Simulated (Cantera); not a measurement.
Input (Python, Cantera) and output of one run.

```python
import numpy as np
import cantera as ct

gas_names = """
    Br Br2 H HBr H2 Si SiBr SiBr2 SiBr3 SiBr4 SiH SiHBr3 SiH2 SiH2Br2 SiH3 SiH3Br SiH4 Si2 Si3
""".split()
cond_names = """
    Br2(cr) Br2(L) Si(cr) Si(L)
""".split()


# ... load() reads the species with a 1 bar reference pressure and builds the phases ...
atoms = {
    'Si': {'Si': 1},
    'HBr': {'H': 1, 'Br': 1},
}
top_T = {}  # K; cautious upper limits of use, not melting points


# ... equilibrate(T, P, feed) seeds the gas with the atoms and calls Mixture.equilibrate('TP', solver="vcs", rtol=1e-11, max_steps=5000) ...
results = []
feed = {'Si': 1, 'HBr': 1.7}  # mol
P = 3.4  # Pa
for T in [523, 623, 723, 823, 923, 1023, 1123, 1223, 1323, 1423]:
    mix = equilibrate(T, P, feed)
    results.append((T, P, feed, dict(zip(mix.species_names, mix.species_moles))))
    x = sorted(zip(gas.X, gas.species_names), reverse=True)
    print(f"T = {T:g} K  P = {P:g} Pa  gas = {mix.phase_moles(0):.4g} mol")
    print("   x: " + "  ".join(f"{s} {v:.3e}" for v, s in x if v > 1e-06))
    print("   condensed (mol): " + ("  ".join(f"{mix.phase(i).name} {mix.phase_moles(i):.4g}"
          for i in range(1, mix.n_phases) if mix.phase_moles(i) > 1e-12) or "none"))
```

Result:

```
T = 523 K  P = 3.4 Pa  gas = 1.275 mol
   x: H2 6.660e-01  SiBr4 3.323e-01  SiHBr3 1.445e-03  HBr 2.502e-04  SiH2Br2 2.868e-06
   condensed (mol): Si(cr) 0.5746
T = 623 K  P = 3.4 Pa  gas = 1.275 mol
   x: H2 6.641e-01  SiBr4 3.312e-01  HBr 2.859e-03  SiHBr3 1.823e-03  SiBr3 5.895e-06  SiH2Br2 4.628e-06  SiBr2 2.738e-06
   condensed (mol): Si(cr) 0.5753
T = 723 K  P = 3.4 Pa  gas = 1.28 mol
   x: H2 6.550e-01  SiBr4 3.263e-01  HBr 1.629e-02  SiHBr3 2.099e-03  SiBr2 1.611e-04  SiBr3 1.056e-04  SiH2Br2 6.272e-06
   condensed (mol): Si(cr) 0.5794
T = 823 K  P = 3.4 Pa  gas = 1.296 mol
   x: H2 6.256e-01  SiBr4 3.093e-01  HBr 5.861e-02  SiBr2 3.391e-03  SiHBr3 2.207e-03  SiBr3 9.018e-04  SiH2Br2 7.364e-06
   condensed (mol): Si(cr) 0.5908
T = 923 K  P = 3.4 Pa  gas = 1.348 mol
   x: H2 5.560e-01  SiBr4 2.568e-01  HBr 1.470e-01  SiBr2 3.386e-02  SiBr3 4.312e-03  SiHBr3 1.970e-03  Br 2.836e-05  SiH2Br2 7.110e-06
   condensed (mol): Si(cr) 0.5996
T = 1023 K  P = 3.4 Pa  gas = 1.495 mol
   x: H2 4.420e-01  HBr 2.516e-01  SiBr2 1.639e-01  SiBr4 1.308e-01  SiBr3 1.018e-02  SiHBr3 1.132e-03  Br 3.769e-04  SiH2Br2 4.630e-06
   condensed (mol): Si(cr) 0.5424
T = 1123 K  P = 3.4 Pa  gas = 1.66 mol
   x: H2 3.694e-01  SiBr2 3.140e-01  HBr 2.851e-01  SiBr4 2.102e-02  SiBr3 7.898e-03  Br 2.302e-03  SiHBr3 2.771e-04  H 4.439e-06  SiBr 1.815e-06  SiH2Br2 1.734e-06
   condensed (mol): Si(cr) 0.4302
T = 1223 K  P = 3.4 Pa  gas = 1.701 mol
   x: H2 3.633e-01  SiBr2 3.501e-01  HBr 2.727e-01  Br 8.460e-03  SiBr3 3.353e-03  SiBr4 1.939e-03  SiHBr3 4.811e-05  H 3.108e-05  SiBr 1.860e-05
   condensed (mol): Si(cr) 0.3953
T = 1323 K  P = 3.4 Pa  gas = 1.72 mol
   x: H2 3.667e-01  SiBr2 3.519e-01  HBr 2.549e-01  Br 2.457e-02  SiBr3 1.431e-03  SiBr4 2.185e-04  H 1.647e-04  SiBr 1.279e-04  SiHBr3 9.759e-06  Si 2.609e-06  Br2 1.928e-06
   condensed (mol): Si(cr) 0.3918
T = 1423 K  P = 3.4 Pa  gas = 1.753 mol
   x: H2 3.673e-01  SiBr2 3.362e-01  HBr 2.343e-01  Br 6.016e-02  H 6.904e-04  SiBr 6.528e-04  SiBr3 6.428e-04  Si 4.492e-05  SiBr4 3.066e-05  Br2 3.260e-06  SiHBr3 2.313e-06
   condensed (mol): Si(cr) 0.4081
```

Cantera equilibrium calculation (NASA polynomials, part measured and part estimated; ideal gas, pure solids and liquids). The tables' values for SiBr3, SiBr are old estimates; treat these amounts as uncertain.
